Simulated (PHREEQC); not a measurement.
A PHREEQC input (ion-association model, phreeqc.dat):

```
SOLUTION 1
  temp 20
  units mg/L
  pH 6.37
  pe -0.6
  Na 0.0108
  K 0.0359
  Ca 0.0828
  Mg 0.022
  Cl 0.163
  S(6) 0.094 as SO4
  Alkalinity 0.0397 as HCO3
  Sr 0.00085
END
USE solution 6
EQUILIBRIUM_PHASES 1
  Celestite 0 0
  CO2(g) -2 10
END
```

It stops with these messages:

```
ERROR: Solution 6 not found.
```

The fault: USE names a solution that was never defined. The line should read `USE solution 1` where the input has `USE solution 6`. With the mend the run ends at pH 4.91 and ionic strength 2.37e-5 mol/kgw.
